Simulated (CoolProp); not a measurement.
A simple Rankine cycle with 1-butene: condensing at 312.15 K, boiler at 1.24 MPa, turbine inlet 360.1 K, turbine efficiency 0.75, pump efficiency 0.6, no recuperator. Each further row changes one setting.

Values from CoolProp's reference Helmholtz-energy equation of state, Lemmon 2005. It is a short technical equation, of lower accuracy than the large ones.

| case | thermal efficiency (%) | net work (kJ/kg) | heat in (kJ/kg) | turbine exit temperature (K) | volume ratio over the turbine |
|---|---|---|---|---|---|
| as stated | 7.6 | … | 401 | 327.1 | 2.92 |
| turbine inlet 380.1 K | 7.6 | 33.8 | 444 | … | 2.85 |
| condensing temperature 304.15 K | 8.9 | 37.5 | 420 | … | 3.65 |
| boiler pressure 0.868 MPa | 5.2 | 21.7 | … | 340.4 | … |
| turbine efficiency 0.65 | 6.5 | 26.1 | 401 | 329.6 | 2.95 |

**Question.** Fill in the missing entries.

**Answer.** 
- as stated, net work (kJ/kg): 30.5
- turbine inlet 380.1 K, turbine exit temperature (K): 349.0
- condensing temperature 304.15 K, turbine exit temperature (K): 321.0
- boiler pressure 0.868 MPa, heat in (kJ/kg): 416
- boiler pressure 0.868 MPa, volume ratio over the turbine: 1.97
